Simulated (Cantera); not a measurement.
An adiabatic, constant-pressure homogeneous reactor starts with 16.6 % CH4, 17.5 % O2, 65.9 % N2, equivalence ratio 1.9, at 1200 K and 1.01 bar.

Cantera simulation using GRI-Mech 3.0 (53 species, 325 reactions); the numbers are that mechanism's predictions, not measurements.

x: mole fraction; the columns are a selection and need not sum to one.

| t (s) | T (K) | x CH4 | x O2 | x CH2CO | x H2O2 | x NO | x H | x OH |
|---|---|---|---|---|---|---|---|---|
| 9.00e-6 | 1200 | 0.166 | 0.175 | <1e-12 | 6.01e-11 | <1e-12 | 1.59e-11 | 5.93e-12 |
| 2.78e-5 | 1200 | 0.166 | 0.175 | <1e-12 | 5.50e-10 | <1e-12 | 1.95e-11 | 1.49e-11 |
| 8.56e-5 | 1200 | 0.166 | 0.175 | <1e-12 | 4.66e-9 | <1e-12 | 3.25e-11 | 5.24e-11 |
| 0.000264 | 1200 | 0.166 | 0.175 | <1e-12 | 3.15e-8 | <1e-12 | 9.37e-11 | 2.37e-10 |
| 0.000814 | 1200 | 0.166 | 0.175 | <1e-12 | 1.20e-7 | <1e-12 | 5.08e-10 | 1.15e-9 |
| 0.00251 | 1200 | 0.166 | 0.175 | 1.81e-11 | ___ | <1e-12 | ___ | ___ |
| 0.00774 | 1201 | 0.166 | 0.175 | 1.10e-9 | 2.26e-7 | <1e-12 | 2.94e-9 | 4.67e-9 |
| 0.0239 | 1203 | 0.166 | 0.174 | ___ | ___ | <1e-12 | ___ | ___ |
| 0.0736 | 2322 | 2.16e-11 | 4.75e-6 | <1e-12 | 1.40e-9 | 0.000162 | 0.00417 | 0.000641 |
| 0.227 | 2323 | 2.07e-11 | 4.80e-6 | <1e-12 | 1.41e-9 | 6.76e-5 | 0.00418 | 0.000644 |
| 0.700 | 2323 | 2.07e-11 | 4.80e-6 | <1e-12 | 1.41e-9 | 6.70e-5 | 0.00418 | 0.000644 |

What belongs in the gaps?


- 0.00251, x H2O2: 1.39e-7
- 0.00251, x H: 1.66e-9
- 0.00251, x OH: 3.13e-9
- 0.0239, x CH2CO: 5.04e-8
- 0.0239, x H2O2: 7.21e-7
- 0.0239, x H: 1.06e-8
- 0.0239, x OH: 1.22e-8
